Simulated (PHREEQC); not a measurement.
Solution (20 °C): 1.6 mol H2SO4 and 0.67 mol MgSO4 per kg of water. Closed to the air; pH follows from the charge balance.

All values are PHREEQC results (Pitzer model, pitzer.dat), not measurements.

Question: Give the saturation index SI = log(IAP/K) of Epsomite (MgSO4:7H2O), Kieserite (MgSO4:H2O), Hexahydrite (MgSO4:6H2O), before anything precipitates. Which could form?

Answer: Epsomite -0.83; Kieserite -2.28; Hexahydrite -1.12. All of them are undersaturated. (pH -0.50.)

In brines, pH and single-ion activities rest on the MacInnes convention.

A positive SI says that a solid can form, not how fast.
